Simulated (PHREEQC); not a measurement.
Part of a PHREEQC output (ion-association model, wateq4f.dat) (species under 1e-09 mol/kgw left out):

```
Initial solution 1.

-----------------------------Solution composition------------------------------

	Elements           Molality       Moles

	Cl                6.210e-02   6.210e-02
	Ni                3.100e-02   3.100e-02

----------------------------Description of solution----------------------------

                                       pH  =   4.094      Charge balance
                                       pe  =   4.000
                        Activity of water  =   0.998
                 Ionic strength (mol/kgw)  =   8.913e-02
                       Mass of water (kg)  =   1.000e+00
                 Total alkalinity (eq/kg)  =  -9.700e-05
                       Temperature (°C)  =  25.00
                  Electrical balance (eq)  =   8.196e-12
 Percent error, 100*(Cat-|An|)/(Cat+|An|)  =   0.00
                               Iterations  =   8
                                  Total H  = 1.110125e+02
                                  Total O  = 5.550622e+01

----------------------------Distribution of species----------------------------

                                               Log       Log       Log    mole V
   Species          Molality    Activity  Molality  Activity     Gamma  cm³/mol

   H+              9.702e-05   8.054e-05    -4.013    -4.094    -0.081      0.00
   H2O             5.551e+01   9.985e-01     1.744    -0.001     0.000     18.07
Cl            6.210e-02
   Cl-             6.001e-02   4.636e-02    -1.222    -1.334    -0.112     (0)
   NiCl+           1.658e-03   1.306e-03    -2.780    -2.884    -0.104     (0)
   NiCl2           2.154e-04   2.199e-04    -3.667    -3.658     0.009     (0)
Ni            3.100e-02
   Ni+2            2.913e-02   1.121e-02    -1.536    -1.950    -0.414     (0)
   NiCl+           1.658e-03   1.306e-03    -2.780    -2.884    -0.104     (0)
   NiCl2           2.154e-04   2.199e-04    -3.667    -3.658     0.009     (0)
   NiOH+           2.436e-08   1.919e-08    -7.613    -7.717    -0.104     (0)

------------------------------Saturation indices-------------------------------

  Phase               SI** log IAP   log K(298 K,   1 atm)

  Bunsenite        -6.21      6.24   12.45  NiO
  H2(g)           -16.19    -19.34   -3.15  H2
  H2O(g)           -1.51     -0.00    1.51  H2O
  Ni(OH)2          -4.56      6.24   10.80  Ni(OH)2
  O2(g)           -50.81    -53.71   -2.89  O2

**For a gas, SI = log10(fugacity). Fugacity = pressure * phi / 1 atm.
  For ideal gases, phi = 1.
```

**Question.** What share of the Cl does its main species hold, and what mean charge does dissolved Cl carry?

**Answer.** Cl- holds 97 % of the Cl; over all its species the charge per Cl is -0.94.

This is a speciation only: nothing precipitates in the calculation. Rows of some solids may be left out of the saturation table. The pe isn't typed and stays at its default of 4, so the indices of metals, sulfur and redox gases mean little.
